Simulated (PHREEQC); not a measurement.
Part of a PHREEQC output (ion-association model, phreeqc.dat) (species under 1e-09 mol/kgw left out):

```
Initial solution 1.

-----------------------------Solution composition------------------------------

	Elements           Molality       Moles

	Cu(2)             3.500e-02   3.500e-02
	N(5)              7.000e-02   7.000e-02
	Na                7.600e-04   7.600e-04
	S(6)              3.800e-04   3.800e-04

----------------------------Description of solution----------------------------

                                       pH  =   4.270      Charge balance
                                       pe  =   4.000
    Specific Conductance (µS/cm,  40°C)  = 9290
                        Density (g/cm³)  =   0.99753
                               Volume (L)  =   1.00912
                        Activity of water  =   0.998
                 Ionic strength (mol/kgw)  =   1.053e-01
                       Mass of water (kg)  =   1.000e+00
                 Total alkalinity (eq/kg)  =   1.187e-15
                       Temperature (°C)  =  40.00
                  Electrical balance (eq)  =   1.208e-12
 Percent error, 100*(Cat-|An|)/(Cat+|An|)  =   0.00
                               Iterations  =   8
                                  Total H  = 1.110126e+02
                                  Total O  = 5.571780e+01

----------------------------Distribution of species----------------------------

                                               Log       Log       Log    mole V
   Species          Molality    Activity  Molality  Activity     Gamma  cm³/mol

   H+              6.557e-05   5.373e-05    -4.183    -4.270    -0.086      0.00
   H2O             5.551e+01   9.982e-01     1.744    -0.001     0.000     18.16
Cu(2)         3.500e-02
   Cu+2            3.474e-02   1.340e-02    -1.459    -1.873    -0.414    -26.09
   CuSO4           1.945e-04   1.992e-04    -3.711    -3.701     0.011     14.62
   Cu2(OH)2+2      3.137e-05   1.120e-05    -4.504    -4.951    -0.447     (0)
   CuOH+           3.274e-06   2.489e-06    -5.485    -5.604    -0.119     (0)
   Cu(OH)2         9.431e-08   9.663e-08    -7.025    -7.015     0.011     (0)
N(5)          7.000e-02
   NO3-            7.000e-02   5.205e-02    -1.155    -1.284    -0.129     30.94
Na            7.600e-04
   Na+             7.597e-04   5.902e-04    -3.119    -3.229    -0.110     -0.46
   NaSO4-          2.738e-07   2.137e-07    -6.563    -6.670    -0.108     15.82
S(6)          3.800e-04
   CuSO4           1.945e-04   1.992e-04    -3.711    -3.701     0.011     14.62
   SO4-2           1.846e-04   6.599e-05    -3.734    -4.181    -0.447     17.05
   HSO4-           6.302e-07   4.871e-07    -6.200    -6.312    -0.112     41.31
   NaSO4-          2.738e-07   2.137e-07    -6.563    -6.670    -0.108     15.82

------------------------------Saturation indices-------------------------------

  Phase               SI** log IAP   log K(313 K,   1 atm)

  H2(g)           -16.62    -19.75   -3.13  H2
  H2O(g)           -1.14     -0.00    1.14  H2O
  O2(g)           -45.29    -48.27   -2.98  O2

**For a gas, SI = log10(fugacity). Fugacity = pressure * phi / 1 atm.
  For ideal gases, phi = 1.
```

### Question
What share of the S does its main species hold, and what mean charge does dissolved S carry?

### Answer
CuSO4 holds 51 % of the S; over all its species the charge per S is -0.97.

This is a speciation only: nothing precipitates in the calculation. Constants without temperature data keep their 25 °C values here. Rows of some solids may be left out of the saturation table. The pe isn't typed and stays at its default of 4, so the indices of metals, sulfur and redox gases mean little. Solids whose constants lack an enthalpy keep their 25 °C log K in the table.
